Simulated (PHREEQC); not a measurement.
Part of a PHREEQC output (ion-association model, phreeqc.dat) (species under 1e-09 mol/kgw left out):

```
Initial solution 1.

-----------------------------Solution composition------------------------------

	Elements           Molality       Moles

	B                 3.600e-05   3.600e-05
	Cu(2)             1.300e-03   1.300e-03
	F                 1.440e-04   1.440e-04
	N(5)              2.600e-03   2.600e-03
	Na                3.600e-02   3.600e-02
	S(6)              1.800e-02   1.800e-02

----------------------------Description of solution----------------------------

                                       pH  =   4.412      Charge balance
                                       pe  =   4.000
    Specific Conductance (µS/cm,  65°C)  = 7469
                        Density (g/cm³)  =   0.98294
                               Volume (L)  =   1.02021
                        Activity of water  =   0.999
                 Ionic strength (mol/kgw)  =   5.264e-02
                       Mass of water (kg)  =   1.000e+00
                 Total alkalinity (eq/kg)  =  -1.440e-04
                       Temperature (°C)  =  65.00
                  Electrical balance (eq)  =   1.388e-17
 Percent error, 100*(Cat-|An|)/(Cat+|An|)  =   0.00
                               Iterations  =   7
                                  Total H  = 1.110127e+02
                                  Total O  = 5.558613e+01

----------------------------Distribution of species----------------------------

                                               Log       Log       Log    mole V
   Species          Molality    Activity  Molality  Activity     Gamma  cm³/mol

   H+              4.604e-05   3.875e-05    -4.337    -4.412    -0.075      0.00
   OH-             4.077e-09   3.240e-09    -8.390    -8.489    -0.100     -3.75
   H2O             5.551e+01   9.990e-01     1.744    -0.000     0.000     18.37
B             3.600e-05
   H3BO3           3.599e-05   3.643e-05    -4.444    -4.438     0.005     41.26
   BF(OH)3-        2.665e-09   2.145e-09    -8.574    -8.669    -0.094     (0)
   H2BO3-          1.279e-09   1.030e-09    -8.893    -8.987    -0.094     (0)
   BF2(OH)2-       1.081e-09   8.700e-10    -8.966    -9.060    -0.094     (0)
Cu(2)         1.300e-03
   Cu+2            7.259e-04   3.268e-04    -3.139    -3.486    -0.347    -26.92
   CuSO4           5.725e-04   5.795e-04    -3.242    -3.237     0.005     16.25
   CuF+            1.044e-06   8.401e-07    -5.981    -6.076    -0.094     (0)
   Cu2(OH)2+2      2.456e-07   1.031e-07    -6.610    -6.987    -0.377     (0)
   CuOH+           1.053e-07   8.426e-08    -6.978    -7.074    -0.097     (0)
   Cu(OH)2         4.484e-09   4.539e-09    -8.348    -8.343     0.005     (0)
F             1.440e-04
   F-              1.286e-04   1.022e-04    -3.891    -3.990    -0.100     -1.71
   HF              1.271e-05   1.286e-05    -4.896    -4.891     0.005     13.65
   NaF             1.623e-06   1.643e-06    -5.790    -5.784     0.005      8.23
   CuF+            1.044e-06   8.401e-07    -5.981    -6.076    -0.094     (0)
   HF2-            7.179e-09   5.778e-09    -8.144    -8.238    -0.094     22.83
   BF(OH)3-        2.665e-09   2.145e-09    -8.574    -8.669    -0.094     (0)
   BF2(OH)2-       1.081e-09   8.700e-10    -8.966    -9.060    -0.094     (0)
N(5)          2.600e-03
   NO3-            2.600e-03   2.052e-03    -2.585    -2.688    -0.103     31.99
Na            3.600e-02
   Na+             3.453e-02   2.794e-02    -1.462    -1.554    -0.092      0.09
   NaSO4-          1.464e-03   1.192e-03    -2.834    -2.924    -0.089     12.90
   NaF             1.623e-06   1.643e-06    -5.790    -5.784     0.005      8.23
S(6)          1.800e-02
   SO4-2           1.588e-02   6.806e-03    -1.799    -2.167    -0.368     16.94
   NaSO4-          1.464e-03   1.192e-03    -2.834    -2.924    -0.089     12.90
   CuSO4           5.725e-04   5.795e-04    -3.242    -3.237     0.005     16.25
   HSO4-           8.586e-05   6.910e-05    -4.066    -4.161    -0.094     41.66

------------------------------Saturation indices-------------------------------

  Phase               SI** log IAP   log K(338 K,   1 atm)

  H2(g)           -16.99    -20.13   -3.14  H2
  H2O(g)           -0.61     -0.00    0.61  H2O
  O2(g)           -37.67    -40.75   -3.08  O2

**For a gas, SI = log10(fugacity). Fugacity = pressure * phi / 1 atm.
  For ideal gases, phi = 1.
```

Question: What share of the Cu does its main species hold, and what mean charge does dissolved Cu carry?

Answer: Cu+2 holds 56 % of the Cu; over all its species the charge per Cu is 1.12.

No solid was allowed to form. Away from 25 °C the constants follow the database's enthalpies or fits; those with neither stay at their 25 °C values. Real BF4- forms and hydrolyses slowly; the run takes it at equilibrium. Rows of some solids may be left out of the saturation table. The pe isn't typed and stays at its default of 4, so the indices of metals, sulfur and redox gases mean little. Solids whose constants lack an enthalpy keep their 25 °C log K in the table.
